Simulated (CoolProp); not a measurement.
The fluid at 410.64 K and 1.57 MPa flows at 9.8 m/s in a round tube of 2 mm bore and 45 µm roughness, fully developed (64/Re and Nu = 3.66 if laminar; Colebrook and Gnielinski if turbulent). The same conditions are run with several fluids, on thermodynamics alone (safety and materials aside).

Model: reference Helmholtz-energy equation of state of each fluid (CHF3 (R23): Penoncello 2003; R407C: Lemmon 2003; ethane: Bücker 2006; sulfur hexafluoride: Guder 2009; dry air: Lemmon 2000), in CoolProp. Blends and air are pseudo-pure fits.

```
fluid                Reynolds number  Darcy friction factor  pressure drop (Pa/m)  heat-transfer coefficient (W/(m² K))  mass flow (kg/h)
-------------------  ---------------  ---------------------  --------------------  ------------------------------------  ----------------
CHF3 (R23)                     32600                 0.0520                 41800                                  2100              3.71
R407C                          48600                 0.0516                 53400                                  3310              4.77
ethane                         22000                 0.0525                 18200                                  2450              1.60
sulfur hexafluoride            67100                 0.0514                 88100                                  4440              7.91
dry air                        11000                 0.0540                 17200                                  1050              1.47
```

Transport values come from each fluid's own correlations.
